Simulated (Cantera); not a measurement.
Ignition delay

Mixture: 5.49 % C₂H₄, 19.8 % O₂, 74.7 % N₂, equivalence ratio 0.83, at 1.00 bar, adiabatic and at constant volume. Ignition delay is the time to a rise of 400 K.

Detailed kinetics in Cantera: GRI-Mech 3.0 (53 species, 325 reactions). GRI-Mech 3.0 was tuned for natural gas; its chemistry of ethylene as a main component is partial and can be far from experiment. Where the delays flatten at high temperature, the 400 K rule measures the pace of heat release, not the induction time.

```json
[
 {"T0 (K)": "1225", "delay (ms)": "0.244"},
 {"T0 (K)": "1300", "delay (ms)": "0.104"},
 {"T0 (K)": "1375", "delay (ms)": "0.0605"},
 {"T0 (K)": "1450", "delay (ms)": "0.0404"},
 {"T0 (K)": "1525", "delay (ms)": "0.0291"},
 {"T0 (K)": "1600", "delay (ms)": "0.0219"},
 {"T0 (K)": "1675", "delay (ms)": "0.0171"},
 {"T0 (K)": "1750", "delay (ms)": "0.0137"},
 {"T0 (K)": "1825", "delay (ms)": "0.0112"},
 {"T0 (K)": "1900", "delay (ms)": "0.00924"}
]
```

```yaml
apparent activation energy between 1750 and 1900 K: 73 kJ/mol
```
